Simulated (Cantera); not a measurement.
A perfectly stirred reactor is fed with C₂H₄ : O₂ : N₂ = 1 : 2.5 : 9.4 (molar parts), at 1.01 bar; it is adiabatic with a 350 K inlet, and is followed from long to short residence time, starting on the burning branch (τ in s: 0.15, 0.064, 0.027, 0.011, 0.0048, 0.002, 0.00085, 0.00036, 0.00015, 6.4e-05, 2.7e-05, 1.1e-05, 4.8e-06).

Detailed kinetics in Cantera: GRI-Mech 3.0 (53 species, 325 reactions). GRI-Mech 3.0 was tuned for natural gas; its chemistry of ethylene as a main component is partial and can be far from experiment.

Problem. What does this change do: pressure from 1.01 bar to 5.00 bar?

Solution. 
| quantity | before | after |
|---|---|---|
| blow-out, bracketed by the residence times tried | burning at 64.0 µs, out at 27.0 µs | burning at 11.0 µs, out at 4.80 µs |
| x(C₂H₄) at τ = 0.150 s | 6.83e-7 | 2.83e-7 |
| x(O₂) at τ = 0.150 s | 0.00110 | 0.000279 |
| x(CH₂) at τ = 0.150 s | 1.19e-7 | 4.33e-8 |
| x(CO₂) at τ = 0.150 s | 0.0862 | 0.0882 |
| x(CH₄) at τ = 0.150 s | 1.73e-7 | 2.63e-7 |
| x(C₂H₄) at τ = 0.850 ms | 4.18e-5 | 2.00e-5 |
| x(O₂) at τ = 0.850 ms | 0.00839 | 0.00258 |
| x(CH₂) at τ = 0.850 ms | 4.32e-6 | 2.98e-6 |
| x(CO₂) at τ = 0.850 ms | 0.0750 | 0.0840 |
| x(CH₄) at τ = 0.850 ms | 1.64e-6 | 3.34e-6 |
